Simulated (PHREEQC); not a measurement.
Part of a PHREEQC output (ion-association model, wateq4f.dat) (species under 1e-09 mol/kgw left out):

```
Initial solution 1.

-----------------------------Solution composition------------------------------

	Elements           Molality       Moles

	C(4)              1.100e-02   1.100e-02
	Cl                1.320e-01   1.320e-01
	Na                1.100e-02   1.100e-02
	Ni                6.600e-02   6.600e-02

----------------------------Description of solution----------------------------

                                       pH  =   5.791      Charge balance
                                       pe  =   4.000
                        Activity of water  =   0.996
                 Ionic strength (mol/kgw)  =   1.791e-01
                       Mass of water (kg)  =   1.000e+00
                 Total alkalinity (eq/kg)  =   1.100e-02
                       Total CO2 (mol/kg)  =   1.100e-02
                       Temperature (°C)  =  25.00
                  Electrical balance (eq)  =   4.387e-16
 Percent error, 100*(Cat-|An|)/(Cat+|An|)  =   0.00
                               Iterations  =  10
                                  Total H  = 1.110167e+02
                                  Total O  = 5.553586e+01

----------------------------Distribution of species----------------------------

                                               Log       Log       Log    mole V
   Species          Molality    Activity  Molality  Activity     Gamma  cm³/mol

   H+              2.018e-06   1.618e-06    -5.695    -5.791    -0.096      0.00
   OH-             8.613e-09   6.165e-09    -8.065    -8.210    -0.145     (0)
   H2O             5.551e+01   9.965e-01     1.744    -0.002     0.000     18.07
C(4)          1.100e-02
   CO2             3.362e-03   3.504e-03    -2.473    -2.455     0.018     (0)
   NiCO3           3.361e-03   3.503e-03    -2.473    -2.456     0.018     (0)
   NiHCO3+         2.996e-03   2.250e-03    -2.523    -2.648    -0.124     (0)
   HCO3-           1.275e-03   9.598e-04    -2.895    -3.018    -0.123     (0)
   NaHCO3          4.268e-06   4.448e-06    -5.370    -5.352     0.018     (0)
   Ni(CO3)2-2      5.319e-07   1.693e-07    -6.274    -6.771    -0.497     (0)
   CO3-2           8.660e-08   2.782e-08    -7.062    -7.556    -0.493     (0)
   NaCO3-          5.670e-09   4.268e-09    -8.246    -8.370    -0.123     (0)
Cl            1.320e-01
   Cl-             1.245e-01   8.968e-02    -0.905    -1.047    -0.143     (0)
   NiCl+           5.094e-03   3.826e-03    -2.293    -2.417    -0.124     (0)
   NiCl2           1.196e-03   1.246e-03    -2.922    -2.905     0.018     (0)
Na            1.100e-02
   Na+             1.100e-02   8.240e-03    -1.959    -2.084    -0.125     (0)
   NaHCO3          4.268e-06   4.448e-06    -5.370    -5.352     0.018     (0)
   NaCO3-          5.670e-09   4.268e-09    -8.246    -8.370    -0.123     (0)
Ni            6.600e-02
   Ni+2            5.335e-02   1.699e-02    -1.273    -1.770    -0.497     (0)
   NiCl+           5.094e-03   3.826e-03    -2.293    -2.417    -0.124     (0)
   NiCO3           3.361e-03   3.503e-03    -2.473    -2.456     0.018     (0)
   NiHCO3+         2.996e-03   2.250e-03    -2.523    -2.648    -0.124     (0)
   NiCl2           1.196e-03   1.246e-03    -2.922    -2.905     0.018     (0)
   NiOH+           1.922e-06   1.444e-06    -5.716    -5.840    -0.124     (0)
   Ni(CO3)2-2      5.319e-07   1.693e-07    -6.274    -6.771    -0.497     (0)

------------------------------Saturation indices-------------------------------

  Phase               SI** log IAP   log K(298 K,   1 atm)

  Bunsenite        -2.64      9.81   12.45  NiO
  CO2(g)           -0.99     -2.46   -1.47  CO2
  H2(g)           -19.58    -22.73   -3.15  H2
  H2O(g)           -1.51     -0.00    1.51  H2O
  Halite           -4.71     -3.13    1.58  NaCl
  Nahcolite        -4.55     -5.10   -0.55  NaHCO3
  Natron          -10.43    -11.74   -1.31  Na2CO3:10H2O
  Ni(OH)2          -0.99      9.81   10.80  Ni(OH)2
  O2(g)           -44.03    -46.92   -2.89  O2
  Thermonatrite   -11.85    -11.73    0.12  Na2CO3:H2O
  Trona           -16.03    -16.83   -0.80  NaHCO3:Na2CO3:2H2O

**For a gas, SI = log10(fugacity). Fugacity = pressure * phi / 1 atm.
  For ideal gases, phi = 1.
```

Problem. What share of the Cl does its main species hold, and what mean charge does dissolved Cl carry?

Solution. Cl- holds 94 % of the Cl; over all its species the charge per Cl is -0.90.

This is a speciation only: nothing precipitates in the calculation. Species that the database lacks are ignored. Rows of some solids may be left out of the saturation table. The pe isn't typed and stays at its default of 4, so the indices of metals, sulfur and redox gases mean little.
